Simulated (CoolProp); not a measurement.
A single-stage vapour-compression cycle with R1234ze(Z): evaporating at 328.15 K (dew point), condensing at 384.15 K (bubble point), superheat 10 K, subcooling 5 K, compressor efficiency 0.6, no pressure losses. Each further row changes one setting.

Values from CoolProp's reference Helmholtz-energy equation of state, Akasaka 2019.

```tsv
case	cooling COP	pressure ratio	discharge temperature (K)	refrigerating effect (kJ/kg)	volumetric capacity (kJ/m³)
as stated	2.57	3.77	404.7	120	2500
evaporating temperature 333.15 K	2.95	[?]	403.5	124	[?]
condensing temperature 379.15 K	2.96	3.40	[?]	128	2670
subcooling 10 K	2.75	3.77	404.7	129	2670
superheat 20 K	2.65	3.77	414.7	131	2590
compressor efficiency 0.5	2.14	3.77	412.0	120	2500
```

Task: Some entries are withheld; supply them.

Result: 
- evaporating temperature 333.15 K, pressure ratio: 3.28
- evaporating temperature 333.15 K, volumetric capacity (kJ/m³): 2940
- condensing temperature 379.15 K, discharge temperature (K): 399.2
